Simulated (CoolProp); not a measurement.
CF3OCH3 (HFE-143m) at several states: fugacity coefficient from the reference equation and from simpler models built on Tc = 377.9 K, pc = 3645 kPa, ω = 0.289; each cubic takes its own stable root.

The numbers come from the reference Helmholtz-energy equation of state, Akasaka 2012 in CoolProp.

```json
[
 {"T (K)": "402.1", "p (kPa)": "486", "phase": "gas", "reference": "0.9608"},
 {"T (K)": "417.7", "p (kPa)": "36.3", "phase": "gas", "reference": "0.9974"},
 {"T (K)": "268.5", "p (kPa)": "148", "phase": "gas", "reference": "0.9477"},
 {"T (K)": "252.6", "p (kPa)": "1100", "phase": "liquid", "reference": "0.1034"}
]
```

Q: How far does each simpler model (van der Waals, Redlich-Kwong, Soave-Redlich-Kwong, Peng-Robinson) lie from the reference over these 4 states: mean and median of the absolute difference, and the worst?

A: 
- van der Waals: mean 91.2 %, median 1.6 %, worst +361.5 % at 252.6 K and 1100 kPa
- Redlich-Kwong: mean 21.4 %, median 1.0 %, worst +83.7 % at 252.6 K and 1100 kPa
- Soave-Redlich-Kwong: mean 0.9 %, median 0.8 %, worst +2.1 % at 252.6 K and 1100 kPa
- Peng-Robinson: mean 0.8 %, median 0.6 %, worst +1.7 % at 252.6 K and 1100 kPa
